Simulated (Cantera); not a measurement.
An isothermal, constant-pressure homogeneous reactor starts with C2H4 : O2 : N2 = 0.0025 : 0.0035 : 1 (molar parts), equivalence ratio 2.1, at 1500 K and 11.0 bar. Integrator tolerance rtol = 1e-08.

Detailed kinetics in Cantera: GRI-Mech 3.0 (53 species, 325 reactions). GRI-Mech 3.0 was tuned for natural gas; its chemistry of ethylene as a main component is partial and can be far from experiment.

### Question
What does this change do: temperature 1500 to 975 K?

### Answer
| quantity | before | after |
|---|---|---|
| x(C2H4) at 2.00 s | 3.14e-6 (gas-phase equilibrium <1e-12) | 0.000583 (gas-phase equilibrium 1.55e-12) |
| x(O2) at 2.00 s | <1e-12 (gas-phase equilibrium <1e-12) | 0.000111 (gas-phase equilibrium <1e-12) |
| x(CH2O) at 2.00 s | 9.79e-9 (gas-phase equilibrium 7.52e-11) | 2.58e-5 (gas-phase equilibrium 9.57e-11) |
| x(HO2) at 2.00 s | <1e-12 (gas-phase equilibrium <1e-12) | 3.33e-7 (gas-phase equilibrium <1e-12) |
| x(NO) at 2.00 s | 3.24e-8 (gas-phase equilibrium 6.49e-10) | 4.63e-12 (gas-phase equilibrium <1e-12) |
| x(CO) at 2.00 s | 0.00286 (gas-phase equilibrium 0.00432) | 0.00309 (gas-phase equilibrium 0.00377) |
Below about 1000 K GRI-Mech 3.0 lacks low-temperature oxidation paths.
